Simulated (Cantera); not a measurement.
Cantera with NASA thermochemical tables; ideal gases at 1 bar, condensed phases pure. Values are per mole of reaction as written; species without (g) are pure solids or liquids, kept so even where they would boil at 1 bar.

Q: Between 300 and 775 K, where is each reaction favourable under standard conditions?
- H₂O₂(g) + 2 Hg ⇌ H₂(g) + 2 HgO

A: 
- H₂O₂(g) + 2 Hg ⇌ H₂(g) + 2 HgO: ΔG° is -11 kJ at 300 K and 38 kJ at 775 K; it changes sign between 300 and 550 K. ΔH° is -32 kJ and ΔS° -90 J/K at 775 K.
